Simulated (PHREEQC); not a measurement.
Part of a PHREEQC output (ion-association model with the Debye-Hückel limiting law, phreeqc.dat) (species under 1e-09 mol/kgw left out):

```
Initial solution 1.

-----------------------------Solution composition------------------------------

	Elements           Molality       Moles

	Ba                2.600e-01   2.600e-01
	Cl                5.380e-01   5.380e-01
	K                 1.800e-02   1.800e-02
	Na                1.360e-03   1.360e-03
	S(6)              6.800e-04   6.800e-04

----------------------------Description of solution----------------------------

                                       pH  =   6.741      Charge balance
                                       pe  =   4.000
    Specific Conductance (µS/cm,  42°C)  = 59102
                        Density (g/cm³)  =   1.03840
                               Volume (L)  =   1.01655
                        Activity of water  =   0.986
                 Ionic strength (mol/kgw)  =   8.000e-01
                       Mass of water (kg)  =   1.000e+00
                 Total alkalinity (eq/kg)  =   6.178e-19
                       Temperature (°C)  =  42.00
                  Electrical balance (eq)  =  -8.998e-12
 Percent error, 100*(Cat-|An|)/(Cat+|An|)  =  -0.00
                               Iterations  =   5
                                  Total H  = 1.110124e+02
                                  Total O  = 5.550894e+01

----------------------------Distribution of species----------------------------

                                               Log       Log       Log    mole V
   Species          Molality    Activity  Molality  Activity     Gamma  cm³/mol

   H+              5.365e-07   1.815e-07    -6.270    -6.741    -0.471      0.00
   OH-             5.353e-07   1.811e-07    -6.271    -6.742    -0.471     -1.95
   H2O             5.551e+01   9.861e-01     1.744    -0.006     0.000     18.17
Ba            2.600e-01
   Ba+2            2.600e-01   3.409e-03    -0.585    -2.467    -1.882    -10.00
   BaSO4           1.486e-05   1.486e-05    -4.828    -4.828     0.000     (0)
   BaOH+           1.854e-09   6.274e-10    -8.732    -9.202    -0.471     (0)
Cl            5.380e-01
   Cl-             5.380e-01   1.821e-01    -0.269    -0.740    -0.471     19.16
K             1.800e-02
   K+              1.800e-02   6.090e-03    -1.745    -2.215    -0.471     10.16
   KSO4-           1.457e-06   4.930e-07    -5.837    -6.307    -0.471     35.29
Na            1.360e-03
   Na+             1.360e-03   4.602e-04    -2.866    -3.337    -0.471      0.17
   NaSO4-          6.567e-08   2.222e-08    -7.183    -7.653    -0.471     21.59
S(6)          6.800e-04
   SO4-2           6.636e-04   8.701e-06    -3.178    -5.060    -1.882     19.68
   BaSO4           1.486e-05   1.486e-05    -4.828    -4.828     0.000     (0)
   KSO4-           1.457e-06   4.930e-07    -5.837    -6.307    -0.471     35.29
   NaSO4-          6.567e-08   2.222e-08    -7.183    -7.653    -0.471     21.59

------------------------------Saturation indices-------------------------------

  Phase               SI** log IAP   log K(315 K,   1 atm)

  Barite            2.17     -7.53   -9.70  BaSO4
  H2(g)           -21.57    -24.70   -3.13  H2
  H2O(g)           -1.10     -0.01    1.09  H2O
  Halite           -5.66     -4.08    1.58  NaCl
  O2(g)           -34.80    -37.80   -2.99  O2
  Sylvite          -3.94     -2.96    0.98  KCl

**For a gas, SI = log10(fugacity). Fugacity = pressure * phi / 1 atm.
  For ideal gases, phi = 1.
```

Question: What share of the S does its main species hold, and what mean charge does dissolved S carry?

Answer: SO4-2 holds 98 % of the S; over all its species the charge per S is -1.95.

No solid was allowed to form. Saturation is exceeded, for instance for Barite; the values hold only as long as no solid forms. Ionic strength above about 0.7 mol/kgw puts this run outside the model's range. At this temperature some constants are extrapolated from 25 °C, and those without enthalpy data are left unchanged. Rows of some solids may be left out of the saturation table. The pe isn't typed and stays at its default of 4, so the indices of metals, sulfur and redox gases mean little. Solids whose constants lack an enthalpy keep their 25 °C log K in the table.
